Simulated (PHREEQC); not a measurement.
Part of a PHREEQC output (ion-association model, phreeqc.dat) (species under 1e-09 mol/kgw left out):

```
Initial solution 1.

-----------------------------Solution composition------------------------------

	Elements           Molality       Moles

	B                 3.750e-01   3.750e-01
	Cl                2.100e-02   2.100e-02
	F                 1.366e-03   1.366e-03
	N(-3)             1.320e-04   1.320e-04
	Si                6.600e-05   6.600e-05

----------------------------Description of solution----------------------------

                                       pH  =   1.725      Charge balance
                                       pe  =   4.000
    Specific Conductance (µS/cm,  15°C)  = 6409
                        Density (g/cm³)  =   1.00819
                               Volume (L)  =   1.01566
                        Activity of water  =   0.993
                 Ionic strength (mol/kgw)  =   2.132e-02
                       Mass of water (kg)  =   1.000e+00
                 Total alkalinity (eq/kg)  =  -2.223e-02
                       Temperature (°C)  =  15.00
                  Electrical balance (eq)  =   1.319e-16
 Percent error, 100*(Cat-|An|)/(Cat+|An|)  =   0.00
                               Iterations  =  11
                                  Total H  = 1.121593e+02
                                  Total O  = 5.663091e+01

----------------------------Distribution of species----------------------------

                                               Log       Log       Log    mole V
   Species          Molality    Activity  Molality  Activity     Gamma  cm³/mol

   H+              2.119e-02   1.883e-02    -1.674    -1.725    -0.051      0.00
   H2O             5.551e+01   9.929e-01     1.744    -0.003     0.000     18.03
B             3.750e-01
   H3BO3           3.747e-01   3.765e-01    -0.426    -0.424     0.002     38.36
   BF2(OH)2-       1.290e-04   1.122e-04    -3.889    -3.950    -0.061     (0)
   BF4-            1.029e-04   8.944e-05    -3.988    -4.048    -0.061     (0)
   BF3OH-          6.526e-05   5.675e-05    -4.185    -4.246    -0.061     (0)
   BF(OH)3-        3.113e-06   2.707e-06    -5.507    -5.568    -0.061     (0)
   H2BO3-          1.095e-08   9.525e-09    -7.960    -8.021    -0.061     (0)
Cl            2.100e-02
   Cl-             2.100e-02   1.820e-02    -1.678    -1.740    -0.062     17.77
F             1.366e-03
   HF              4.742e-04   4.765e-04    -3.324    -3.322     0.002     11.97
   BF2(OH)2-       1.290e-04   1.122e-04    -3.889    -3.950    -0.061     (0)
   BF4-            1.029e-04   8.944e-05    -3.988    -4.048    -0.061     (0)
   BF3OH-          6.526e-05   5.675e-05    -4.185    -4.246    -0.061     (0)
   F-              2.325e-05   2.012e-05    -4.634    -4.696    -0.063     -1.41
   BF(OH)3-        3.113e-06   2.707e-06    -5.507    -5.568    -0.061     (0)
   HF2-            3.866e-08   3.362e-08    -7.413    -7.473    -0.061     21.59
   SiF6-2          3.855e-09   2.236e-09    -8.414    -8.651    -0.237     42.17
N(-3)         1.320e-04
   NH4+            1.320e-04   1.135e-04    -3.879    -3.945    -0.065     17.66
Si            6.600e-05
   H4SiO4          6.600e-05   6.632e-05    -4.180    -4.178     0.002     53.05
   SiF6-2          3.855e-09   2.236e-09    -8.414    -8.651    -0.237     42.17

------------------------------Saturation indices-------------------------------

  Phase               SI** log IAP   log K(288 K,   1 atm)

  Chalcedony       -0.50     -4.17   -3.67  SiO2
  H2(g)           -11.48    -14.56   -3.07  H2
  H2O(g)           -1.77     -0.00    1.77  H2O
  NH3(g)          -13.80    -11.78    2.01  NH3
  O2(g)           -63.80    -66.61   -2.81  O2
  Quartz           -0.04     -4.17   -4.13  SiO2
  SiO2(a)          -1.38     -4.17   -2.80  SiO2

**For a gas, SI = log10(fugacity). Fugacity = pressure * phi / 1 atm.
  For ideal gases, phi = 1.
```

Problem. What share of the F does its main species hold, and what mean charge does dissolved F carry?

Solution. HF holds 35 % of the F; over all its species the charge per F is -0.24.

No solid was allowed to form. Species that the database lacks are ignored. SiF6-2 is the database's only silicon fluoride. Real BF4- forms and hydrolyses slowly; the run takes it at equilibrium. Rows of some solids may be left out of the saturation table. The pe isn't typed and stays at its default of 4, so the indices of metals, sulfur and redox gases mean little. Solids whose constants lack an enthalpy keep their 25 °C log K in the table.
